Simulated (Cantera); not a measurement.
Standard-state values (1 bar) from the NASA 1993 polynomials, evaluated with Cantera. Values are per mole of reaction as written; species without (g) are pure solids or liquids, kept so even where they would boil at 1 bar.

NO2(g) + 2 TiCl2 ⇌ NO(g) + TiO(g) + TiCl4(g), with ΔH° = 379.2 kJ and ΔS° = 384.2 J/K at 300 K.

Task: How far is the shortcut ΔG° ≈ ΔH°(300 K) − T·ΔS°(300 K) from the full temperature-dependent value at 448, 548, 648, 748, 848, 948, 1048, 1148, 1248 K?

Result: 
```tsv
T (K)	shortcut (kJ)	full (kJ)	difference (kJ)	difference in log10 K
448	207.1	207.8	-0.7	0.08
548	168.7	170.5	-1.8	0.17
648	130.3	133.8	-3.5	0.28
748	91.9	97.6	-5.7	0.40
848	53.4	61.8	-8.4	0.52
948	15.0	26.6	-11.6	0.64
1048	-23.4	-8.2	-15.2	0.76
1148	-61.8	-42.5	-19.3	0.88
1248	-100.2	-76.4	-23.8	1.00
```
The shortcut ignores the heat-capacity change of the reaction.
